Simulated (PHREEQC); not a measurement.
Part of a PHREEQC output (ion-association model, phreeqc.dat) (species under 1e-09 mol/kgw left out):

```
Initial solution 1.

-----------------------------Solution composition------------------------------

	Elements           Molality       Moles

	Ca                3.200e-02   3.200e-02
	Cl                6.400e-02   6.400e-02
	F                 5.000e-04   5.000e-04
	Mg                4.300e-04   4.300e-04
	Na                5.000e-04   5.000e-04
	S(6)              4.300e-04   4.300e-04

----------------------------Description of solution----------------------------

                                       pH  =   7.014      Charge balance
                                       pe  =   4.000
    Specific Conductance (µS/cm,  25°C)  = 6818
                        Density (g/cm³)  =   1.00004
                               Volume (L)  =   1.00358
                        Activity of water  =   0.998
                 Ionic strength (mol/kgw)  =   9.743e-02
                       Mass of water (kg)  =   1.000e+00
                 Total alkalinity (eq/kg)  =   2.952e-18
                       Temperature (°C)  =  25.00
                  Electrical balance (eq)  =  -3.274e-17
 Percent error, 100*(Cat-|An|)/(Cat+|An|)  =  -0.00
                               Iterations  =   5
                                  Total H  = 1.110124e+02
                                  Total O  = 5.550794e+01

----------------------------Distribution of species----------------------------

                                               Log       Log       Log    mole V
   Species          Molality    Activity  Molality  Activity     Gamma  cm³/mol

   OH-             1.367e-07   1.044e-07    -6.864    -6.981    -0.117     -3.74
   H+              1.172e-07   9.683e-08    -6.931    -7.014    -0.083      0.00
   H2O             5.551e+01   9.983e-01     1.744    -0.001     0.000     18.07
Ca            3.200e-02
   Ca+2            3.181e-02   1.252e-02    -1.497    -1.902    -0.405    -17.44
   CaSO4           1.919e-04   1.962e-04    -3.717    -3.707     0.010      7.50
   CaOH+           2.737e-08   2.142e-08    -7.563    -7.669    -0.106     (0)
Cl            6.400e-02
   Cl-             6.400e-02   4.918e-02    -1.194    -1.308    -0.114     18.34
F             5.000e-04
   F-              4.943e-04   3.775e-04    -3.306    -3.423    -0.117     -1.05
   MgF+            5.526e-06   4.300e-06    -5.258    -5.367    -0.109    -10.40
   NaF             8.348e-08   8.537e-08    -7.078    -7.069     0.010      7.26
   HF              5.360e-08   5.481e-08    -7.271    -7.261     0.010     12.50
Mg            4.300e-04
   Mg+2            4.210e-04   1.724e-04    -3.376    -3.763    -0.388    -21.14
   MgF+            5.526e-06   4.300e-06    -5.258    -5.367    -0.109    -10.40
   MgSO4           3.483e-06   3.562e-06    -5.458    -5.448     0.010      5.84
   MgOH+           8.042e-09   6.454e-09    -8.095    -8.190    -0.096     (0)
Na            5.000e-04
   Na+             4.997e-04   3.931e-04    -3.301    -3.406    -0.104     -1.10
   NaSO4-          2.198e-07   1.736e-07    -6.658    -6.760    -0.102     16.27
   NaF             8.348e-08   8.537e-08    -7.078    -7.069     0.010      7.26
S(6)          4.300e-04
   SO4-2           2.344e-04   8.813e-05    -3.630    -4.055    -0.425     15.57
   CaSO4           1.919e-04   1.962e-04    -3.717    -3.707     0.010      7.50
   MgSO4           3.483e-06   3.562e-06    -5.458    -5.448     0.010      5.84
   NaSO4-          2.198e-07   1.736e-07    -6.658    -6.760    -0.102     16.27
   HSO4-           1.060e-09   8.297e-10    -8.975    -9.081    -0.106     40.53

------------------------------Saturation indices-------------------------------

  Phase               SI** log IAP   log K(298 K,   1 atm)

  Fluorite          1.85     -8.75  -10.60  CaF2
  Gypsum           -1.38     -5.96   -4.58  CaSO4:2H2O
  H2(g)           -22.08    -25.18   -3.10  H2
  H2O(g)           -1.50     -0.00    1.50  H2O
  Halite           -6.28     -4.71    1.57  NaCl
  O2(g)           -39.13    -42.03   -2.89  O2

**For a gas, SI = log10(fugacity). Fugacity = pressure * phi / 1 atm.
  For ideal gases, phi = 1.
```

What share of the S does its main species hold, and what mean charge does dissolved S carry?

SO4-2 holds 55 % of the S; over all its species the charge per S is -1.09.

No solid was allowed to form. Saturation is exceeded, for instance for Fluorite; the values hold only as long as no solid forms. Rows of some solids may be left out of the saturation table. The pe isn't typed and stays at its default of 4, so the indices of metals, sulfur and redox gases mean little.
